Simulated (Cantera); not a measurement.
A Cantera script and what it prints.

```python
import numpy as np
import cantera as ct

gas_names = """
    C CCL CCL2 CCL3 CCL4 CH CHCL CHCL3 CH2 CH2CL2 CH3 CH3CL CH4 C2 C2CL2 C2CL4 C2CL6 C2H C2HCL
    C2H2,acetylene C2H2,vinylidene C2H3,vinyl C2H4 C2H5 C2H6 C3 C3H3,propargyl C3H4,allene C3H4,propyne
    C3H4,cyclo- C3H5,allyl C3H6,propylene C3H6,cyclo- C3H7,n-propyl C3H7,i-propyl C3H8 C4 C4H2
    C4H4,1,3-cyclo- C4H6,butadiene C4H6,2-butyne C4H6,cyclo- C4H8,1-butene C4H8,cis2-buten
    C4H8,tr2-butene C4H8,isobutene C4H8,cyclo- C4H9,n-butyl C4H9,i-butyl C4H9,s-butyl C4H9,t-butyl
    C4H10,isobutane C4H10,n-butane C5 C5H6,1,3cyclo- C5H8,cyclo- C5H10,1-pentene C5H10,cyclo-
    C5H11,pentyl C5H11,t-pentyl C5H12,n-pentane C5H12,i-pentane CH3C(CH3)2CH3 C6H2 C6H5,phenyl C6H6
    C6H10,cyclo- C6H12,1-hexene C6H12,cyclo- C6H13,n-hexyl C7H7,benzyl C7H8 C7H14,1-heptene
    C7H15,n-heptyl C7H16,n-heptane C8H8,styrene C8H10,ethylbenz C8H16,1-octene C8H17,n-octyl
    C8H18,isooctane C8H18,n-octane C9H19,n-nonyl C10H8,naphthale C10H21,n-decyl C12H9,o-bipheny
    C12H10,bipheny CL CL2 H HCL H2 Si SiC SiC2 SiC4H12 SiCL SiCL2 SiCL3 SiCL4 SiH SiHCL3 SiH2 SiH2CL2
    SiH3 SiH3CL SiH4 Si2 Si2C Si3
""".split()
cond_names = """
    C(gr) C6H6(L) C7H8(L) C8H18(L),n-octa Si(cr) Si(L) SiC(b)
""".split()


def load(file, names, dense=False):
    # The tables refer to 1 bar. Condensed volumes are neglected.
    table = {s.name: s for s in ct.Species.list_from_file(file)}
    out = []
    for n in names:
        d = dict(table[n].input_data)
        d["thermo"] = dict(d["thermo"], **{"reference-pressure": 1e5})
        if dense:
            d["equation-of-state"] = {"model": "constant-volume", "density": "1e6 g/cm^3"}
        out.append(ct.Species.from_dict(d))
    return out


gas = ct.Solution(thermo="ideal-gas", species=load("nasa_gas.yaml", gas_names))
cond = {s.name: ct.Solution(thermo="fixed-stoichiometry", species=[s], name=s.name)
        for s in load("nasa_condensed.yaml", cond_names, dense=True)}
atoms = {
    'SiH2Cl2': {'Si': 1, 'H': 2, 'CL': 2},
    'H2': {'H': 2},
    'CH4': {'C': 1, 'H': 4},
}
top_T = {'C(gr)': 4500, 'SiC(b)': 3050}  # K; cautious upper limits of use, not melting points


def equilibrate(T, P, feed):
    n = {}
    for name, mol in feed.items():
        for a, k in atoms[name].items():
            n[a] = n.get(a, 0.0) + k * mol
    gas.TPX = T, P, n
    mass = sum(n.values()) * gas.mean_molecular_weight
    gas.equilibrate("TP")
    valid = [c for c in cond.values() if c.min_temp <= T <= top_T.get(c.name, c.max_temp)]
    mix = ct.Mixture([(gas, mass / gas.mean_molecular_weight)] + [(c, 0.0) for c in valid])
    mix.T, mix.P = T, P
    mix.equilibrate("TP", solver="vcs", rtol=1e-11, max_steps=5000)
    return mix


results = []
feed = {'SiH2Cl2': 1, 'H2': 190, 'CH4': 0.028}  # mol
T = 950  # K
P = 133.322  # Pa
mix = equilibrate(T, P, feed)
results.append((T, P, feed, dict(zip(mix.species_names, mix.species_moles))))
print(gas.report(threshold=1e-05))
for i in range(1, mix.n_phases):
    print(f"{mix.phase(i).name:16s} {mix.phase_moles(i):12.5e} mol")
```

It prints:

```
       temperature   950 K
          pressure   133.32 Pa
           density   4.0334e-05 kg/m^3
  mean mol. weight   2.3896 kg/kmol
   phase of matter   gas

                          1 kg             1 kmol
                     ---------------   ---------------
          enthalpy        7.5928e+06        1.8144e+07  J
   internal energy        4.2874e+06        1.0245e+07  J
           entropy             92407        2.2082e+05  J/K
    Gibbs function       -8.0194e+07       -1.9163e+08  J
 heat capacity c_p             12617             30150  J/K
 heat capacity c_v            9137.6             21835  J/K

                      mass frac. Y      mole frac. X     chem. pot. / RT
                     ---------------   ---------------   ---------------
               HCL           0.13445         0.0088122           -47.188
                H2            0.8358           0.99069           -24.009
             SiCL2         0.0049644        0.00011985           -73.926
             SiCL3         0.0016113        2.8641e-05           -109.11
             SiCL4          0.016242        0.00022846           -144.29
            SiHCL3          0.006676        0.00011778           -121.11
     [ +103 minor]         0.0002631        6.3129e-06

C(gr)             0.00000e+00 mol
Si(cr)            8.75829e-01 mol
SiC(b)            2.79897e-02 mol
```

Equilibrium computed with Cantera from the NASA thermochemical tables; the gas is ideal and each condensed phase is pure. The tables' values for SiCl3 are old estimates; treat these amounts as uncertain.
